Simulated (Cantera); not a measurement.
A perfectly stirred reactor is fed with 7.75 % C₂H₄, 19.4 % O₂, 72.9 % N₂, at 1.00 bar; it is adiabatic with a 625 K inlet, and is followed from long to short residence time, starting on the burning branch (τ in s: 0.26, 0.068, 0.018, 0.0045, 0.0012, 0.0003, 7.7e-05, 2e-05, 5.1e-06).

Cantera simulation using GRI-Mech 3.0 (53 species, 325 reactions); the numbers are that mechanism's predictions, not measurements. GRI-Mech 3.0 was tuned for natural gas; its chemistry of ethylene as a main component is partial and can be far from experiment.

Task: Predict: blow-out, bracketed by the residence times tried; x(C₂H₄) at τ = 0.260 s; x(O₂) at τ = 0.260 s; x(H₂O) at τ = 0.260 s; x(HCN) at τ = 0.260 s; x(NO₂) at τ = 0.260 s; x(C₂H₄) at τ = 1.20 ms; x(O₂) at τ = 1.20 ms; x(H₂O) at τ = 1.20 ms; x(HCN) at τ = 1.20 ms; x(NO₂) at τ = 1.20 ms.

Result: 
- blow-out, bracketed by the residence times tried = burning at 20.0 µs, out at 5.10 µs
- x(C₂H₄) at τ = 0.260 s = 1.91e-7
- x(O₂) at τ = 0.260 s = 0.00270
- x(H₂O) at τ = 0.260 s = 0.126
- x(HCN) at τ = 0.260 s = 1.78e-7
- x(NO₂) at τ = 0.260 s = 2.35e-7
- x(C₂H₄) at τ = 1.20 ms = 2.21e-5
- x(O₂) at τ = 1.20 ms = 0.00886
- x(H₂O) at τ = 1.20 ms = 0.115
- x(HCN) at τ = 1.20 ms = 3.01e-6
- x(NO₂) at τ = 1.20 ms = 5.81e-8
